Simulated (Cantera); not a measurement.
Feed: 1 mol CHF3, held at 2750 °C and 540 Torr.

Cantera equilibrium calculation (NASA polynomials, part measured and part estimated; ideal gas, pure solids and liquids). Candidate condensed phases: C, C6H6, C7H8, C8H18; 95 gas species. The tables' values for C2F4 are old estimates; treat these amounts as uncertain. Gases not in the tables: C2F6 and larger saturated fluorocarbons. Kinetics and transport are ignored.

Base state: HF 0.431, CF2 0.263, F 0.260, CF 0.0315, CF3 0.00660, CF4 0.00633, C3 0.000553, H 0.000426 (mole fractions); condensed: C(graphite).

Question: What changes in the equilibrium state with this change: temperature from 2750 °C to 3077 °C?

Answer: 
| species | before | after |
|---|---|---|
| F | 0.260 | 0.386 |
| HF | 0.431 | 0.372 |
| CF2 | 0.263 | 0.138 |
| C3 | 0.000553 | 0.0121 |
| CF | 0.0315 | 0.0850 |
| C5 | 1.08e-5 | 0.000570 |
| C4 | 1.99e-6 | 0.000100 |
| CF4 | 0.00633 | 0.000221 |
| C(graphite), mol | 0.282 | 0.283 |

Question: What changes in the equilibrium state with this change: pressure from 540 Torr to 1.05 Torr?

Answer: 
| species | before | after |
|---|---|---|
| F | 0.260 | 0.573 |
| HF | 0.431 | 0.229 |
| C3 | 0.000553 | 0.0625 |
| CF2 | 0.263 | 0.00150 |
| C | 8.75e-5 | 0.0272 |
| C2 | 5.64e-5 | 0.0106 |
| H | 0.000426 | 0.0528 |
| CF | 0.0315 | 0.0420 |
| CF4 | 0.00633 | <1e-9 |
| CF3 | 0.00660 | 1.61e-7 |
| C(graphite), mol | 0.282 | 0 |
